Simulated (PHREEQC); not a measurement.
Solution (20 °C): 0.0021 mol Sr(NO3)2, 0.0059 mol NaHSO4 and 0.14 mol NaOH per kg of water. Closed to the air; pH follows from the charge balance.

Computed with PHREEQC (ion-association model, phreeqc.dat).

No solid was allowed to form.

Q: What pH does the model give?

A: pH 13.16.

Q: In which forms is S present?

A: SO4-2 80 %, NaSO4- 18 %, SrSO4 2.3 % of the S.

Saturation is exceeded, for instance for Celestite; the values hold only as long as no solid forms.
